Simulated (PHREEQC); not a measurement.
PHREEQC input (ion-association model, phreeqc.dat):

```
SOLUTION 1
  temp 20
  units mol/kgw
  pH 7 charge
  K 0.11124
  Si 0.00046
  C(4) 0.00062
END
```

Output (species under 1e-08 mol/kgw left out):

```
Initial solution 1.

-----------------------------Solution composition------------------------------

	Elements           Molality       Moles

	C(4)              6.200e-04   6.200e-04
	K                 1.112e-01   1.112e-01
	Si                4.600e-04   4.600e-04

----------------------------Description of solution----------------------------

                                       pH  =  13.082      Charge balance
                                       pe  =   4.000
    Specific Conductance (µS/cm,  20°C)  = 21993
                        Density (g/cm³)  =   1.00390
                               Volume (L)  =   1.00238
                        Activity of water  =   0.996
                 Ionic strength (mol/kgw)  =   1.121e-01
                       Mass of water (kg)  =   1.000e+00
                 Total alkalinity (eq/kg)  =   1.112e-01
                       Total CO2 (mol/kg)  =   6.200e-04
                       Temperature (°C)  =  20.00
                  Electrical balance (eq)  =  -1.249e-16
 Percent error, 100*(Cat-|An|)/(Cat+|An|)  =  -0.00
                               Iterations  =  11
                                  Total H  = 1.111229e+02
                                  Total O  = 5.561921e+01

----------------------------Distribution of species----------------------------

                                               Log       Log       Log    mole V
   Species          Molality    Activity  Molality  Activity     Gamma  cm³/mol

   OH-             1.093e-01   8.246e-02    -0.961    -1.084    -0.122     -3.93
   H2O             5.551e+01   9.962e-01     1.744    -0.002     0.000     18.05
C(4)          6.200e-04
   CO3-2           6.194e-04   2.326e-04    -3.208    -3.633    -0.425     -4.56
   HCO3-           5.836e-07   4.568e-07    -6.234    -6.340    -0.106     24.82
K             1.112e-01
   K+              1.112e-01   8.425e-02    -0.954    -1.074    -0.121      9.08
Si            4.600e-04
   H2SiO4-2        2.503e-04   9.400e-05    -3.602    -4.027    -0.425     (0)
   H3SiO4-         2.096e-04   1.598e-04    -3.679    -3.796    -0.118     28.11
   H4SiO4          1.046e-07   1.073e-07    -6.981    -6.969     0.011     52.53

------------------------------Saturation indices-------------------------------

  Phase               SI** log IAP   log K(293 K,   1 atm)

  Chalcedony       -3.36     -6.97   -3.61  SiO2
  CO2(g)          -11.63    -13.04   -1.41  CO2
  H2(g)           -34.20    -37.29   -3.09  H2
  H2O(g)           -1.64     -0.00    1.63  H2O
  O2(g)           -16.58    -19.44   -2.85  O2
  Quartz           -2.91     -6.97   -4.06  SiO2
  SiO2(a)          -4.21     -6.97   -2.75  SiO2

**For a gas, SI = log10(fugacity). Fugacity = pressure * phi / 1 atm.
  For ideal gases, phi = 1.
```

No solid was allowed to form. Rows of some solids may be left out of the saturation table. The pe isn't typed and stays at its default of 4, so the indices of metals, sulfur and redox gases mean little.
